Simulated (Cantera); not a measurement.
What does this Cantera script print?

```python
import numpy as np
import cantera as ct

gas = ct.Solution("gri30.yaml")
gas.TPX = 1298, 140000, {'C2H6': 0.0062, 'O2': 0.037, 'N2': 3.4}
reactor = ct.IdealGasConstPressureReactor(gas, energy="off", clone=False)
net = ct.ReactorNet([reactor])
net.rtol, net.atol = 1e-08, 1e-18
show = ['C2H6', 'O2', 'NO', 'NO2', 'N2O']
times = np.geomspace(6e-05, 100, 9)

steps = ct.SolutionArray(gas, extra=["t"])
rows = []
print(f"{'t/s':>10s}{'T/K':>9s}{'P/Pa':>11s}" + "".join(f"{s:>11s}" for s in show))
for t in times:
    while net.time < t:
        t_next = net.step()
        steps.append(gas.state, t=t_next)
    rows.append([np.interp(t, steps.t, y) for y in (steps.T, steps.P, *steps(*show).X.T)])
    print(f"{t:10.3e}{rows[-1][0]:9.1f}{rows[-1][1]:11.4g}" + "".join(f"{x:11.3e}" for x in rows[-1][2:]))
rate = np.gradient(steps.T, steps.t)
print("integrator steps:", len(steps.t))
if steps.T.max() > steps.T[0] + 200:
    print(f"time of steepest temperature rise: {steps.t[rate.argmax()]:.4e} s")
gas.TPX = 1298, 140000, {'C2H6': 0.0062, 'O2': 0.037, 'N2': 3.4}
gas.equilibrate("TP")
print(f"equilibrium (TP): T = {gas.T:.1f} K  " + "  ".join(f"{s} {gas[s].X[0]:.3e}" for s in show))
```

Output:

```
       t/s      T/K       P/Pa       C2H6         O2         NO        NO2        N2O
 6.000e-05   1298.0    1.4e+05  1.799e-03  1.075e-02  8.426e-17  6.278e-22  2.272e-13
 3.597e-04   1298.0    1.4e+05  1.494e-03  1.065e-02  5.811e-11  4.331e-13  3.625e-10
 2.156e-03   1298.0    1.4e+05  1.171e-18  5.365e-03  5.535e-07  4.332e-10  2.234e-07
 1.292e-02   1298.0    1.4e+05  6.677e-23  4.534e-03  7.279e-07  2.932e-09  5.265e-07
 7.746e-02   1298.0    1.4e+05  3.752e-30  4.441e-03  7.423e-07  8.534e-09  6.129e-07
 4.643e-01   1298.0    1.4e+05  5.520e-31  4.439e-03  7.510e-07  3.340e-09  2.897e-07
 2.783e+00   1298.0    1.4e+05 -1.509e-28  4.439e-03  7.533e-07  1.476e-09  8.386e-09
 1.668e+01   1298.0    1.4e+05  2.238e-38  4.439e-03  7.535e-07  1.413e-09  5.614e-09
 1.000e+02   1298.0    1.4e+05  1.093e-48  4.439e-03  7.544e-07  1.415e-09  5.614e-09
integrator steps: 2202
equilibrium (TP): T = 1298.0 K  C2H6 2.777e-64  O2 4.407e-03  NO 6.367e-05  NO2 1.190e-07  N2O 5.595e-09
```

Cantera simulation using GRI-Mech 3.0 (53 species, 325 reactions); the numbers are that mechanism's predictions, not measurements.
